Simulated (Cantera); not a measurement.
What does this Cantera script print?

```python
import numpy as np
import cantera as ct

gas_names = """
    O3
""".split()
cond_names = """
    NbO(s) NbO(L) NbO2(I) NbO2(II) NbO2(III) NbO2(L)
""".split()


# ... load() reads the species with a 1 bar reference pressure and builds the phases ...
species = {s.name: s for s in load("nasa_gas.yaml", gas_names) + load("nasa_condensed.yaml", cond_names)}
# Each term lists the table entries of one substance; the one whose range holds T is used.
reactions = {
    '3 NbO + O3(g) = 3 NbO2':
        [(-3, ['NbO(s)', 'NbO(L)']), (-1, ['O3']), (3, ['NbO2(I)', 'NbO2(II)', 'NbO2(III)', 'NbO2(L)'])],
}


def pick(names, T):
    return next(species[n] for n in names if species[n].thermo.min_temp <= T <= species[n].thermo.max_temp)


results = []
for label, terms in reactions.items():
    print(label)
    print("     T/K   dH/kJ  dS/(J/K)   dG/kJ   log10 K")
    for T in [1875, 1975, 2075, 2175, 2275, 2375]:
        used = [(nu, pick(names, T)) for nu, names in terms]
        dH = sum(nu * s.thermo.h(T) for nu, s in used) / 1e6
        dS = sum(nu * s.thermo.s(T) for nu, s in used) / 1e3
        dG = dH - T * dS / 1e3
        logK = -dG * 1e6 / (ct.gas_constant * T * np.log(10))
        results.append((label, T, dH, dS, dG, logK, [s.name for _, s in used]))
        print(f"{T:8g} {dH:8.1f} {dS:8.1f} {dG:8.1f} {logK:8.2f}")
```

Result:

```
3 NbO + O3(g) = 3 NbO2
     T/K   dH/kJ  dS/(J/K)   dG/kJ   log10 K
    1875  -1212.0   -154.2   -922.9    25.71
    1975  -1211.7   -154.0   -907.5    24.00
    2075  -1212.0   -154.2   -892.1    22.46
    2175  -1212.8   -154.5   -876.6    21.05
    2275  -1190.6   -142.5   -866.4    19.89
    2375  -1188.8   -141.7   -852.2    18.74
```

Source: NASA polynomial tables (part measured, part estimated), evaluated in Cantera. NbO: taken at fixed stoichiometry. Condensed species are held in their standard states even where they would react or evaporate.
